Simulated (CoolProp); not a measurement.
A simple Rankine cycle with isopentane: condensing at 290.15 K, boiler at 0.307 MPa, turbine inlet 339.5 K, turbine efficiency 0.7, pump efficiency 0.8, no recuperator. Each further row changes one setting.

Computed with CoolProp (reference Helmholtz-energy equation of state, Lemmon 2006). It is a short technical equation, of lower accuracy than the large ones.

```
case                             thermal efficiency (%)  net work (kJ/kg)  heat in (kJ/kg)  turbine exit temperature (K)  volume ratio over the turbine
-------------------------------  ----------------------  ----------------  ---------------  ----------------------------  -----------------------------
as stated                                           8.5              36.3              428                         313.7                            ___
turbine inlet 359.5 K                               8.4              39.1              467                           ___                           4.41
condensing temperature 282.15 K                     9.8              43.6              445                         309.0                           6.01
boiler pressure 0.215 MPa                           6.6               ___              432                         320.5                           3.08
turbine efficiency 0.6                              7.3              31.0              428                         316.7                           4.49
```

Question: Some entries are withheld; supply them.

Answer: 
- as stated, volume ratio over the turbine: 4.45
- turbine inlet 359.5 K, turbine exit temperature (K): 334.3
- boiler pressure 0.215 MPa, net work (kJ/kg): 28.5
